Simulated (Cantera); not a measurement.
A perfectly stirred reactor is fed with C₂H₆ : O₂ : N₂ = 1 : 3.76 : 14.2 (molar parts), equivalence ratio 0.93, at 65000 Pa; it is adiabatic with a 750 K inlet, and is followed from long to short residence time, starting on the burning branch (τ in s: 0.13, 0.041, 0.014, 0.0044, 0.0014, 0.00047, 0.00015, 5e-05, 1.6e-05).

Cantera simulation using GRI-Mech 3.0 (53 species, 325 reactions); the numbers are that mechanism's predictions, not measurements.

Task: What does this change do: pressure from 65000 Pa to 1000000 Pa?

Result: 
```json
[
 {"quantity": "blow-out, bracketed by the residence times tried", "before": "burning at 50.0 µs, out at 16.0 µs", "after": "burning at 16.0 µs, the shortest tried"},
 {"quantity": "x(C₂H₆) at τ = 0.130 s", "before": "9.59e-8", "after": "1.12e-8"},
 {"quantity": "x(O₂) at τ = 0.130 s", "before": "0.0198", "after": "0.0147"},
 {"quantity": "x(CH₂O) at τ = 0.130 s", "before": "2.12e-7", "after": "2.76e-8"},
 {"quantity": "x(NO₂) at τ = 0.130 s", "before": "1.01e-6", "after": "4.16e-6"},
 {"quantity": "x(CH₃) at τ = 0.130 s", "before": "5.56e-7", "after": "7.55e-8"},
 {"quantity": "x(C₂H₆) at τ = 1.40 ms", "before": "7.92e-6", "after": "9.95e-7"},
 {"quantity": "x(O₂) at τ = 1.40 ms", "before": "0.0298", "after": "0.0175"},
 {"quantity": "x(CH₂O) at τ = 1.40 ms", "before": "8.04e-6", "after": "2.12e-6"},
 {"quantity": "x(NO₂) at τ = 1.40 ms", "before": "3.15e-8", "after": "1.54e-6"},
 {"quantity": "x(CH₃) at τ = 1.40 ms", "before": "1.86e-5", "after": "5.50e-6"}
]
```
